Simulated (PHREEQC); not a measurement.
3.2 g of hydrous ferric oxide (600 m²/g; 0.2 weak and 0.005 strong sites per Fe, Dzombak-Morel constants, diffuse double layer) in 1 kg of water with 0.001 mol/kgw of an inert sodium salt and 0.0064 mol NaAsO2, at 25 °C; the pH is set by adding NaOH or the inert anion's acid. No oxygen is let in. No CO2 enters from the air. Precipitation was switched off in this run.

The series has 13 steps of pH, from 4 to 12.

Equilibrium calculation in PHREEQC: ion-association model, wateq4f.dat.

Problem. Near which pH is half of the As sorbed, and on which side is more sorbed?

Solution. Near pH 11.7, with more sorbed at lower pH.
